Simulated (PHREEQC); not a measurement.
Part of a PHREEQC output (ion-association model, wateq4f.dat) (species under 1e-09 mol/kgw left out):

```
Initial solution 1.

-----------------------------Solution composition------------------------------

	Elements           Molality       Moles

	N(-3)             8.100e-02   8.100e-02
	S(-2)             8.100e-02   8.100e-02

----------------------------Description of solution----------------------------

                                       pH  =   8.440      Charge balance
                                       pe  =   4.000
                        Activity of water  =   0.997
                 Ionic strength (mol/kgw)  =   7.781e-02
                       Mass of water (kg)  =   1.000e+00
                 Total alkalinity (eq/kg)  =   8.100e-02
                       Temperature (°C)  =  10.00
                  Electrical balance (eq)  =  -3.762e-14
 Percent error, 100*(Cat-|An|)/(Cat+|An|)  =  -0.00
                               Iterations  =   6
                                  Total H  = 1.114174e+02
                                  Total O  = 5.550622e+01

----------------------------Distribution of species----------------------------

                                               Log       Log       Log    mole V
   Species          Molality    Activity  Molality  Activity     Gamma  cm³/mol

   OH-             1.024e-06   8.031e-07    -5.990    -6.095    -0.105     (0)
   H+              4.331e-09   3.633e-09    -8.363    -8.440    -0.076      0.00
   H2O             5.551e+01   9.972e-01     1.744    -0.001     0.000     18.02
N(-3)         8.100e-02
   NH4+            7.781e-02   6.224e-02    -1.109    -1.206    -0.097     (0)
   NH3             3.193e-03   3.193e-03    -2.496    -2.496     0.000     (0)
S(-2)         8.100e-02
   HS-             7.780e-02   6.105e-02    -1.109    -1.214    -0.105     (0)
   H2S             3.195e-03   3.253e-03    -2.496    -2.488     0.008     (0)
   S-2             1.657e-06   6.880e-07    -5.781    -6.162    -0.382     (0)

------------------------------Saturation indices-------------------------------

  Phase               SI** log IAP   log K(283 K,   1 atm)

  H2(g)           -24.88    -27.96   -3.08  H2
  H2O(g)           -1.92     -0.00    1.92  H2O
  H2S(g)           -1.67     -2.49   -0.82  H2S
  NH3(g)           -4.58     -2.50    2.09  NH3
  O2(g)           -38.79    -41.56   -2.77  O2
  Sulfur           17.17      1.84  -15.33  S

**For a gas, SI = log10(fugacity). Fugacity = pressure * phi / 1 atm.
  For ideal gases, phi = 1.
```

What share of the S does its main species hold, and what mean charge does dissolved S carry?

HS- holds 96 % of the S; over all its species the charge per S is -0.96.

This is a speciation only: nothing precipitates in the calculation. Constants without temperature data keep their 25 °C values here. The polysulfide entries of wateq4f.dat were taken out for this run. Rows of some solids may be left out of the saturation table. The pe isn't typed and stays at its default of 4, so the indices of metals, sulfur and redox gases mean little. Solids whose constants lack an enthalpy keep their 25 °C log K in the table.
